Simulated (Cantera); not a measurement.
# Equilibrium for silicon oxide and oxynitride deposition: TEOS + NO + H2

Charge: 1 mol TEOS, 4 mol NO, 0.11 mol H2.

These are equilibrium values from Cantera (NASA tables, ideal gas, pure condensed phases), not measurements of a reactor. Candidate condensed phases: C, C6H6, C7H8, C8H18, H2O, Si, SiC, SiO2, Si2N2O, Si3N4; 151 gas species. The feed counts by its element totals alone. Mutual solubility and eutectic melting of coexisting phases are not modelled. The tables hold silica as quartz up to 1696 K and as liquid above; real silica turns to tridymite and cristobalite and melts near 1996 K. Kinetics and transport are ignored.

Stable condensed phases:

```
T in K \ P in Pa
              5     26    140    710   3700  19000 100000
   1700       A      A      A      A      B      B      C
   1625       A      A      A      B      B      C      C
   1550       A      A      A      B      C      C      D
   1475       A      A      B      C      C      C      E
   1400       A      B      F      C      C      E      E
   1325       B      B      C      C      E      E      E
   1250       C      C      C      D      E      E      E
   1175       C      C      D      E      E      E      E
   1100       C      E      E      E      E      E      E
   1025       E      E      E      E      E      E      E
```

A: SiC; B: SiC + Si2N2O; C: C + Si2N2O; D: C + SiO2 + Si2N2O; E: C + SiO2; F: C + SiC + Si2N2O.
